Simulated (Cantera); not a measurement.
Cantera with NASA thermochemical tables; ideal gases at 1 bar, condensed phases pure. Values are per mole of reaction as written; species without (g) are pure solids or liquids, kept so even where they would boil at 1 bar. TiO: taken at fixed stoichiometry.

Problem. Between 300 and 2423 K, where is each reaction favourable under standard conditions?
- 5 N2O(g) + 3 Ti3O5 → 9 Ti + 10 NO2(g)
- 4 TiO + O2(g) → 2 Ti2O3

Solution. 
- 5 N2O(g) + 3 Ti3O5 → 9 Ti + 10 NO2(g): ΔG° is 6955 kJ at 300 K and 4915 kJ at 2423 K; it stays positive (K < 1). ΔH° is 6697 kJ and ΔS° 735 J/K at 2423 K.
- 4 TiO + O2(g) → 2 Ti2O3: ΔG° is -814 kJ at 300 K and -468 kJ at 2423 K; it stays negative (K > 1). ΔH° is -829 kJ and ΔS° -149 J/K at 2423 K.
